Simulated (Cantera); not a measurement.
A closed system holds: 1 mol C3H8, 0.46 mol CO2, at 100000 Pa.

These are equilibrium values from Cantera (NASA tables, ideal gas, pure condensed phases), not measurements of a reactor. Candidate condensed phases: C, C6H6, C7H8, C8H18, H2O; 131 gas species. Ions and electrons are included (thermal ionisation). Kinetics and transport are ignored. All values below are at 3750 K.

Base state: H 0.491, H2 0.240, CO 0.124, C3 0.0512, C2H2 (acetylene) 0.0369, C2H 0.0301, C 0.00998, C2 0.00908 (mole fractions); condensed: gas only.

### Question
What changes in the equilibrium state with this change: C3H8 replaced by acetone?

### Answer
| species | before | after |
|---|---|---|
| H | 0.491 | 0.434 |
| CO | 0.124 | 0.281 |
| H2 | 0.240 | 0.188 |
| C2H2 (acetylene) | 0.0369 | 0.0222 |
| C3 | 0.0512 | 0.0345 |
| C2H | 0.0301 | 0.0205 |
| C6H2 | 0.000163 | 5.79e-5 |
| C4H2 | 0.00236 | 0.00109 |
| C3H3 (propargyl) | 1.32e-5 | 6.13e-6 |
The feed counts by its element totals alone.
